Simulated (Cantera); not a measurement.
An isothermal, constant-pressure homogeneous reactor starts with 2.13 % C₂H₆, 0.969 % O₂, 96.9 % N₂, equivalence ratio 7.7, at 1023 K and 0.640 bar.

Cantera simulation using GRI-Mech 3.0 (53 species, 325 reactions); the numbers are that mechanism's predictions, not measurements. GRI-Mech 3.0 stops at C3 and has no aromatics, soot or wall deposition, so with more carbon than oxygen in the feed, carbon stays in small species such as C2H2 where larger ones or solid carbon would form.

x: mole fraction; the columns are a selection and need not sum to one.

| t (s) | x C₂H₆ | x O₂ | x CO₂ | x H₂O₂ | x CO |
|---|---|---|---|---|---|
| 1.00e-6 | 0.0213 | 0.00969 | <1e-12 | <1e-12 | <1e-12 |
| 3.98e-6 | 0.0213 | 0.00969 | <1e-12 | <1e-12 | <1e-12 |
| 1.58e-5 | 0.0213 | 0.00969 | <1e-12 | <1e-12 | <1e-12 |
| 6.31e-5 | 0.0213 | 0.00969 | <1e-12 | <1e-12 | <1e-12 |
| 0.000251 | 0.0213 | 0.00969 | <1e-12 | <1e-12 | <1e-12 |
| 0.00100 | 0.0213 | 0.00969 | <1e-12 | 1.87e-12 | <1e-12 |
| 0.00398 | 0.0213 | 0.00969 | <1e-12 | 8.27e-10 | 3.07e-12 |
| 0.0158 | 0.0213 | 0.00969 | 3.48e-12 | 6.67e-8 | 2.99e-10 |
| 0.0631 | 0.0213 | 0.00968 | 6.16e-11 | 1.15e-6 | 3.03e-8 |
| 0.251 | 0.0207 | 0.00951 | 1.82e-8 | 1.03e-5 | 3.03e-6 |
| 1.00 | [?] | [?] | [?] | [?] | [?] |

Question: What belongs in the gaps?

Answer: 
- 1.00, x C₂H₆: 0.00174
- 1.00, x O₂: 5.20e-5
- 1.00, x CO₂: 0.000128
- 1.00, x H₂O₂: 2.00e-8
- 1.00, x CO: 0.00719
